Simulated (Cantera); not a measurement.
A perfectly stirred reactor is fed with CH4 : CO2 : H2O = 1 : 1 : 0.087 (molar parts), at 23.7 atm; it is held at 1550 K, and followed from long to short residence time.

Cantera simulation using GRI-Mech 3.0 (53 species, 325 reactions); the numbers are that mechanism's predictions, not measurements. The pressure lies above the range GRI-Mech 3.0 was tuned for (to about 10 atm).

x: mole fraction; the columns are a selection and need not sum to one.

```json
[
 {"τ (s)": "0.43", "x CH4": "0.165", "x CO2": "0.157", "x O2": "<1e-12", "x O": "<1e-12", "x OH": "1.04e-7", "x CH2CO": "3.09e-5", "x H2O2": "<1e-12"},
 {"τ (s)": "0.14", "x CH4": "?", "x CO2": "?", "x O2": "<1e-12", "x O": "<1e-12", "x OH": "1.04e-7", "x CH2CO": "?", "x H2O2": "<1e-12"},
 {"τ (s)": "0.046", "x CH4": "0.249", "x CO2": "0.299", "x O2": "<1e-12", "x O": "<1e-12", "x OH": "7.25e-8", "x CH2CO": "2.27e-5", "x H2O2": "<1e-12"},
 {"τ (s)": "0.015", "x CH4": "?", "x CO2": "?", "x O2": "1.10e-12", "x O": "<1e-12", "x OH": "?", "x CH2CO": "?", "x H2O2": "<1e-12"},
 {"τ (s)": "0.0048", "x CH4": "0.418", "x CO2": "0.455", "x O2": "1.06e-12", "x O": "<1e-12", "x OH": "2.33e-8", "x CH2CO": "1.75e-6", "x H2O2": "<1e-12"},
 {"τ (s)": "0.0016", "x CH4": "0.456", "x CO2": "0.473", "x O2": "<1e-12", "x O": "<1e-12", "x OH": "1.85e-8", "x CH2CO": "2.63e-7", "x H2O2": "<1e-12"},
 {"τ (s)": "0.00051", "x CH4": "0.472", "x CO2": "0.478", "x O2": "<1e-12", "x O": "<1e-12", "x OH": "1.55e-8", "x CH2CO": "1.45e-8", "x H2O2": "<1e-12"},
 {"τ (s)": "0.00017", "x CH4": "0.477", "x CO2": "0.479", "x O2": "<1e-12", "x O": "<1e-12", "x OH": "1.26e-8", "x CH2CO": "5.85e-10", "x H2O2": "<1e-12"}
]
```

**Question.** Some entries are withheld; supply them.

**Answer.** 
- 0.14, x CH4: 0.185
- 0.14, x CO2: 0.209
- 0.14, x CH2CO: 3.61e-5
- 0.015, x CH4: 0.344
- 0.015, x CO2: 0.400
- 0.015, x OH: 3.82e-8
- 0.015, x CH2CO: 7.40e-6
